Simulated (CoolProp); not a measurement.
A single-stage vapour-compression cycle with the fluid: evaporating at 314.15 K (dew point), condensing at 381.15 K (bubble point), superheat 8 K, subcooling 0 K, compressor efficiency 0.75, no pressure losses. The same conditions are run with several fluids, on thermodynamics alone (safety and materials aside).

Computed with CoolProp (reference Helmholtz-energy equation of state of each fluid (n-perfluoropentane: Gao 2022; isobutane: Bücker 2006; 1-butene: Lemmon 2005; R1336mzz(Z): McLinden 2020; dimethyl carbonate: Zhou 2011; n-butane: Bücker 2006)).

```tsv
fluid	cooling COP	pressure ratio	discharge temperature (K)	refrigerating effect (kJ/kg)	volumetric capacity (kJ/m³)
n-perfluoropentane	0.937	6.03	381.1	16.2	286
isobutane	1.80	4.22	385.9	132	1780
1-butene	2.14	4.42	392.0	177	1950
R1336mzz(Z)	2.13	6.40	381.2	78.8	678
dimethyl carbonate	2.83	11.1	401.0	290	154
n-butane	2.09	4.57	385.2	171	1600
```

The compression ends wet for: n-perfluoropentane; R1336mzz(Z).
